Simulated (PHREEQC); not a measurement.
PHREEQC input (ion-association model, wateq4f.dat):

```
SOLUTION 1
  temp 25
  units mmol/kgw
  pH 7 charge
  Cl 8.3
  N(-3) 8.3
  S(6) 1.7
  Na 3.4
END
```

Output:

```
Initial solution 1.

-----------------------------Solution composition------------------------------

	Elements           Molality       Moles

	Cl                8.300e-03   8.300e-03
	N(-3)             8.300e-03   8.300e-03
	Na                3.400e-03   3.400e-03
	S(6)              1.700e-03   1.700e-03

----------------------------Description of solution----------------------------

                                       pH  =   5.732      Charge balance
                                       pe  =   4.000
                        Activity of water  =   1.000
                 Ionic strength (mol/kgw)  =   1.316e-02
                       Mass of water (kg)  =   1.000e+00
                 Total alkalinity (eq/kg)  =   9.570e-13
                       Temperature (°C)  =  25.00
                  Electrical balance (eq)  =   5.731e-11
 Percent error, 100*(Cat-|An|)/(Cat+|An|)  =   0.00
                               Iterations  =   5
                                  Total H  = 1.110456e+02
                                  Total O  = 5.551302e+01

----------------------------Distribution of species----------------------------

                                               Log       Log       Log    mole V
   Species          Molality    Activity  Molality  Activity     Gamma  cm³/mol

   H+              2.048e-06   1.852e-06    -5.689    -5.732    -0.044      0.00
   OH-             6.086e-09   5.403e-09    -8.216    -8.267    -0.052     (0)
   H2O             5.551e+01   9.996e-01     1.744    -0.000     0.000     18.07
Cl            8.300e-03
   Cl-             8.300e-03   7.372e-03    -2.081    -2.132    -0.051     (0)
H(0)          4.842e-23
   H2              2.421e-23   2.428e-23   -22.616   -22.615     0.001     (0)
N(-3)         8.300e-03
   NH4+            8.192e-03   7.294e-03    -2.087    -2.137    -0.050     (0)
   NH4SO4-         1.054e-04   9.408e-05    -3.977    -4.027    -0.049     (0)
   NH3             2.244e-06   2.244e-06    -5.649    -5.649     0.000     (0)
Na            3.400e-03
   Na+             3.383e-03   3.016e-03    -2.471    -2.521    -0.050     (0)
   NaSO4-          1.693e-05   1.514e-05    -4.771    -4.820    -0.049     (0)
O(0)          0.000e+00
   O2              0.000e+00   0.000e+00   -47.152   -47.151     0.001     (0)
S(6)          1.700e-03
   SO4-2           1.577e-03   1.001e-03    -2.802    -2.999    -0.197     (0)
   NH4SO4-         1.054e-04   9.408e-05    -3.977    -4.027    -0.049     (0)
   NaSO4-          1.693e-05   1.514e-05    -4.771    -4.820    -0.049     (0)
   HSO4-           2.023e-07   1.803e-07    -6.694    -6.744    -0.050     (0)

------------------------------Saturation indices-------------------------------

  Phase               SI** log IAP   log K(298 K,   1 atm)

  H2(g)           -19.46    -22.61   -3.15  H2
  H2O(g)           -1.51     -0.00    1.51  H2O
  Halite           -6.23     -4.65    1.58  NaCl
  Mirabilite       -6.93     -8.04   -1.11  Na2SO4:10H2O
  NH3(g)           -7.42     -5.65    1.77  NH3
  O2(g)           -44.26    -47.15   -2.89  O2
  Thenardite       -7.86     -8.04   -0.18  Na2SO4

**For a gas, SI = log10(fugacity). Fugacity = pressure * phi / 1 atm.
  For ideal gases, phi = 1.
```

This is a speciation only: nothing precipitates in the calculation. Rows of some solids may be left out of the saturation table. The pe isn't typed and stays at its default of 4, so the indices of metals, sulfur and redox gases mean little.
